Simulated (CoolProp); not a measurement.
A single-stage vapour-compression cycle with the fluid: evaporating at 250.15 K (dew point), condensing at 286.15 K (bubble point), superheat 0 K, subcooling 0 K, compressor efficiency 0.75, no pressure losses. The same conditions are run with several fluids, on thermodynamics alone (safety and materials aside).

Computed with CoolProp (reference Helmholtz-energy equation of state of each fluid (R143a: Lemmon and Jacobsen 2000; ethane: Bücker 2006; R1132(E): Akasaka 2024; isobutane: Bücker 2006; R1123: Akasaka 2020; CH3F (R41): Lemmon 2006)).

### Question
Rank R143a, ethane, R1132(E), isobutane, R1123, CH3F (R41) by cooling COP, highest first.

### Answer
isobutane (4.51), R1132(E) (4.35), R143a (4.29), R1123 (4.15), CH3F (R41) (4.00), ethane (3.60)

| fluid | pressure ratio | discharge temperature (K) | refrigerating effect (kJ/kg) | volumetric capacity (kJ/m³) |
|---|---|---|---|---|
| R143a | 3.23 | 301.0 | 155 | 1960 |
| ethane | 2.47 | 309.3 | 250 | 5910 |
| R1132(E) | 3.23 | 313.9 | 216 | 2690 |
| isobutane | 3.81 | 295.9 | 293 | 539 |
| R1123 | 3.01 | 304.8 | 142 | 3280 |
| CH3F (R41) | 2.77 | 328.9 | 301 | 6210 |
